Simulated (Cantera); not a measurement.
A Cantera script and its output.

```python
import numpy as np
import cantera as ct

gas = ct.Solution("gri30.yaml")
gas.TPX = 2675, 2666, {'CH4': 0.026, 'H2': 1, 'CO2': 0.017, 'N2': 0.037}
inlet = ct.Reservoir(gas, clone=True)

reactor = ct.IdealGasConstPressureReactor(gas, energy="off", clone=False)
exhaust = ct.Reservoir(gas, clone=True)
tau = [1.7, 0.62, 0.23, 0.088, 0.033, 0.012, 0.0047, 0.0018, 0.00066, 0.00025][0]
for a, b in ((inlet, reactor), (reactor, exhaust)):
    ct.MassFlowController(a, b, mdot=lambda t: reactor.mass / tau)
net = ct.ReactorNet([reactor])
show = ['CH4', 'H2', 'CO2', 'CH2CO', 'O']

rows = []
print(f"{'tau/s':>10s}{'T/K':>9s}" + "".join(f"{s:>11s}" for s in show))
for tau in [1.7, 0.62, 0.23, 0.088, 0.033, 0.012, 0.0047, 0.0018, 0.00066, 0.00025]:
    net.initial_time = 0.0
    net.advance(30 * tau)
    before = gas.X
    net.advance(40 * tau)
    drift = np.max(np.abs(gas.X - before) / (gas.X + 1e-9))
    rows.append([gas.T, *gas[show].X, drift])
    print(f"{tau:10.3e}{gas.T:9.1f}" + "".join(f"{x:11.3e}" for x in gas[show].X))
```

Output:

```
     tau/s      T/K        CH4         H2        CO2      CH2CO          O
 1.700e+00   2675.0  1.961e-06  6.926e-01  2.655e-07  1.038e-09  2.032e-07
 6.200e-01   2675.0  4.247e-06  7.141e-01  8.215e-07  3.117e-09  5.251e-07
 2.300e-01   2675.0  1.390e-05  7.592e-01  2.989e-06  1.278e-08  1.262e-06
 8.800e-02   2675.0  6.785e-05  8.180e-01  1.288e-05  7.098e-08  2.448e-06
 3.300e-02   2675.0  2.840e-04  8.565e-01  5.131e-05  3.247e-07  3.630e-06
 1.200e-02   2675.0  8.498e-04  8.745e-01  1.720e-04  9.084e-07  4.182e-06
 4.700e-03   2675.0  1.985e-03  8.831e-01  5.019e-04  1.478e-06  3.809e-06
 1.800e-03   2675.0  4.341e-03  8.893e-01  1.483e-03  1.538e-06  2.788e-06
 6.600e-04   2675.0  8.852e-03  8.956e-01  4.211e-03  9.549e-07  1.539e-06
 2.500e-04   2675.0  1.488e-02  9.047e-01  9.202e-03  2.934e-07  5.345e-07
```

Computed with Cantera and GRI-Mech 3.0 (53 species, 325 reactions). Radical loss at walls, strong at low pressure, is not modelled.
